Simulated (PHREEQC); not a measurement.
Make-up at 25 °C: 0.002 mol MgCl2 per kg of water. Closed to the air; pH follows from the charge balance.

Equilibrium calculation in PHREEQC: ion-association model, wateq4f.dat.

Each row changes one thing in this solution. No solid was allowed to form.

```csv
case,pH,ionic strength (mol/kgw)
as made,6.91,0.00600
0.00068 mol/kgw CsOH added,10.63,0.00625
diluted 100-fold with water,7.00,6.01e-5
MgCl2 from 0.002 to 0.001 mol/kgw,6.94,0.00300
diluted 5-fold with water,6.97,0.00120
temperature from 25 to 80 °C,6.12,0.00600
MgCl2 replaced by PbCl2 at the same molality,5.28,?
MgCl2 from 0.002 to 0.003 mol/kgw,6.88,?
diluted 10-fold with water,6.99,?
```

Q: Some entries are withheld; supply them.

A: 
- MgCl2 replaced by PbCl2 at the same molality, ionic strength (mol/kgw): 0.00560
- MgCl2 from 0.002 to 0.003 mol/kgw, ionic strength (mol/kgw): 0.00900
- diluted 10-fold with water, ionic strength (mol/kgw): 0.000600

Some of these states are supersaturated (in Brucite, for instance). Constants without temperature data keep their 25 °C values here.
